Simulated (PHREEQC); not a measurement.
Part of a PHREEQC output (ion-association model, phreeqc.dat) (species under 1e-09 mol/kgw left out):

```
Initial solution 1.

-----------------------------Solution composition------------------------------

	Elements           Molality       Moles

	Cl                5.832e-02   5.832e-02
	Na                2.520e-03   2.520e-03
	S(6)              1.100e-03   1.100e-03
	Sr                2.900e-02   2.900e-02

----------------------------Description of solution----------------------------

                                       pH  =   7.053      Charge balance
                                       pe  =   4.000
    Specific Conductance (µS/cm,  20°C)  = 5620
                        Density (g/cm³)  =   1.00238
                               Volume (L)  =   1.00239
                        Activity of water  =   0.998
                 Ionic strength (mol/kgw)  =   8.864e-02
                       Mass of water (kg)  =   1.000e+00
                 Total alkalinity (eq/kg)  =  -2.404e-17
                       Temperature (°C)  =  20.00
                  Electrical balance (eq)  =  -8.486e-12
 Percent error, 100*(Cat-|An|)/(Cat+|An|)  =  -0.00
                               Iterations  =   4
                                  Total H  = 1.110124e+02
                                  Total O  = 5.551062e+01

----------------------------Distribution of species----------------------------

                                               Log       Log       Log    mole V
   Species          Molality    Activity  Molality  Activity     Gamma  cm³/mol

   H+              1.063e-07   8.842e-08    -6.973    -7.053    -0.080      0.00
   OH-             1.001e-07   7.730e-08    -7.000    -7.112    -0.112     -3.99
   H2O             5.551e+01   9.985e-01     1.744    -0.001     0.000     18.05
Cl            5.832e-02
   Cl-             5.832e-02   4.530e-02    -1.234    -1.344    -0.110     18.14
Na            2.520e-03
   Na+             2.517e-03   1.997e-03    -2.599    -2.700    -0.100     -1.39
   NaSO4-          2.862e-06   2.281e-06    -5.543    -5.642    -0.099     16.23
S(6)          1.100e-03
   SO4-2           6.025e-04   2.353e-04    -3.220    -3.628    -0.408     14.76
   SrSO4           4.947e-04   5.049e-04    -3.306    -3.297     0.009     24.04
   NaSO4-          2.862e-06   2.281e-06    -5.543    -5.642    -0.099     16.23
   HSO4-           2.302e-09   1.818e-09    -8.638    -8.741    -0.103     40.14
Sr            2.900e-02
   Sr+2            2.851e-02   1.168e-02    -1.545    -1.932    -0.387    -17.07
   SrSO4           4.947e-04   5.049e-04    -3.306    -3.297     0.009     24.04
   SrOH+           8.543e-09   6.767e-09    -8.068    -8.170    -0.101     (0)

------------------------------Saturation indices-------------------------------

  Phase               SI** log IAP   log K(293 K,   1 atm)

  Celestite         1.07     -5.56   -6.63  SrSO4
  H2(g)           -22.15    -25.23   -3.09  H2
  H2O(g)           -1.63     -0.00    1.63  H2O
  Halite           -5.61     -4.04    1.57  NaCl
  O2(g)           -40.70    -43.55   -2.85  O2

**For a gas, SI = log10(fugacity). Fugacity = pressure * phi / 1 atm.
  For ideal gases, phi = 1.
```

Problem. What share of the S does its main species hold, and what mean charge does dissolved S carry?

Solution. SO4-2 holds 55 % of the S; over all its species the charge per S is -1.10.

Precipitation was switched off in this run. Examples of supersaturated solids here: Celestite. Others may be too. Rows of some solids may be left out of the saturation table. The pe isn't typed and stays at its default of 4, so the indices of metals, sulfur and redox gases mean little.
